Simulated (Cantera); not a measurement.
Standard-state values (1 bar) from the NASA 1993 polynomials, evaluated with Cantera. Values are per mole of reaction as written; species without (g) are pure solids or liquids, kept so even where they would boil at 1 bar.

Hg(g) + N₂O(g) = HgO + N₂(g), with ΔH° = -233.7 kJ and ΔS° = -133.0 J/K at 300 K.

How far is the shortcut ΔG° ≈ ΔH°(300 K) − T·ΔS°(300 K) from the full temperature-dependent value at 575, 650, 725, 800, 875 K?


```csv
T (K),shortcut (kJ),full (kJ),difference (kJ),difference in log10 K
575,-157.3,-158.7,1.4,-0.13
650,-147.3,-149.4,2.2,-0.17
725,-137.3,-140.4,3.0,-0.22
800,-127.3,-131.4,4.1,-0.27
875,-117.4,-122.5,5.2,-0.31
```
The shortcut ignores the heat-capacity change of the reaction.
